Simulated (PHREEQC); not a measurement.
Part of a PHREEQC output (ion-association model, phreeqc.dat) (species under 1e-09 mol/kgw left out):

```
Initial solution 1.

-----------------------------Solution composition------------------------------

	Elements           Molality       Moles

	K                 3.790e-02   3.790e-02
	P                 6.400e-03   6.400e-03

----------------------------Description of solution----------------------------

                                       pH  =  11.647      Charge balance
                                       pe  =   4.000
    Specific Conductance (µS/cm,  45°C)  = 10258
                        Density (g/cm³)  =   0.99241
                               Volume (L)  =   1.01014
                        Activity of water  =   0.999
                 Ionic strength (mol/kgw)  =   4.993e-02
                       Mass of water (kg)  =   1.000e+00
                 Total alkalinity (eq/kg)  =   3.150e-02
                       Temperature (°C)  =  45.00
                  Electrical balance (eq)  =  -1.338e-11
 Percent error, 100*(Cat-|An|)/(Cat+|An|)  =  -0.00
                               Iterations  =  10
                                  Total H  = 1.110381e+02
                                  Total O  = 5.555399e+01

----------------------------Distribution of species----------------------------

                                               Log       Log       Log    mole V
   Species          Molality    Activity  Molality  Activity     Gamma  cm³/mol

   OH-             2.217e-02   1.786e-02    -1.654    -1.748    -0.094     -3.50
   H2O             5.551e+01   9.989e-01     1.744    -0.000     0.000     18.19
K             3.790e-02
   K+              3.779e-02   3.050e-02    -1.423    -1.516    -0.093      9.68
   KHPO4-          1.098e-04   9.039e-05    -3.959    -4.044    -0.084     37.20
P             6.400e-03
   HPO4-2          3.365e-03   1.520e-03    -2.473    -2.818    -0.345      6.63
   PO4-3           2.925e-03   4.418e-04    -2.534    -3.355    -0.821    -23.48
   KHPO4-          1.098e-04   9.039e-05    -3.959    -4.044    -0.084     37.20
   H2PO4-          6.040e-08   4.972e-08    -7.219    -7.303    -0.084     32.97

------------------------------Saturation indices-------------------------------

  Phase               SI** log IAP   log K(318 K,   1 atm)

  H2(g)           -31.39    -34.52   -3.13  H2
  H2O(g)           -1.03     -0.00    1.03  H2O
  O2(g)           -14.27    -17.28   -3.01  O2

**For a gas, SI = log10(fugacity). Fugacity = pressure * phi / 1 atm.
  For ideal gases, phi = 1.
```

Task: What share of the P does its main species hold, and what mean charge does dissolved P carry?

Result: HPO4-2 holds 53 % of the P; over all its species the charge per P is -2.44.

Precipitation was switched off in this run. At this temperature some constants are extrapolated from 25 °C, and those without enthalpy data are left unchanged. Rows of some solids may be left out of the saturation table. The pe isn't typed and stays at its default of 4, so the indices of metals, sulfur and redox gases mean little. Solids whose constants lack an enthalpy keep their 25 °C log K in the table.
